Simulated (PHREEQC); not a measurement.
## Spent oxide etchant (model solution)

Solution (25 °C): 29 mmol/kgw NH4HF2, 4.4 mmol/kgw (NH4)2SiF6, 50 mmol/kgw H3PO4 and 12.1 mmol/kgw H2SO4. It is in equilibrium with CO2 at log p = -2 (atm). Otherwise closed; pH follows from the charge balance.

The numbers come from PHREEQC with the ion-association model, wateq4f.dat.

Precipitation was switched off in this run.

Q: What pH, ionic strength does the model give?

A: pH 1.91; ionic strength 0.0621 mol/kgw.

Q: In which forms is F present?

A: HF 52 %, SiF6-2 31 %, H2F2 12 %, F- 3.5 %, HF2- 1.2 % of the F.

Complexes and solids missing from the database can't appear. wateq4f.dat counts part of the HF as a dimer, H2F2, which phreeqc.dat doesn't know; its constant is uncertain. H3PO4, which wateq4f.dat lacks, is added to it with the constant of phreeqc.dat. SiF6-2 is the database's only silicon fluoride.
